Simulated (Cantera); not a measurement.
Feed: 1 mol Pb, 9.2 mol NH₃, 3.3 mol CO, at 1673.15 K.

Equilibrium computed with Cantera from the NASA thermochemical tables; the gas is ideal and each condensed phase is pure. Candidate condensed phases: C, C₆H₆, C₇H₈, C₈H₁₈, H₂O, Pb, PbO, PbO₂, Pb₃O₄; 139 gas species. Kinetics and transport are ignored.

Which condensed phases are stable at each of these points (P (Pa)): 10, 120, 1600, 19000, 240000, 3000000?


```
P (Pa)   condensed phases  Pb condensed (%)
-------  ----------------  ----------------
10               gas only               0.0
120              gas only               0.0
1600             gas only               0.0
19000            gas only               0.0
240000           gas only               0.0
3000000             Pb(l)              92.1
```

From 0.000100 bar to 2.40 bar nothing is condensed. At 30.0 bar the condensed part is Pb(l).
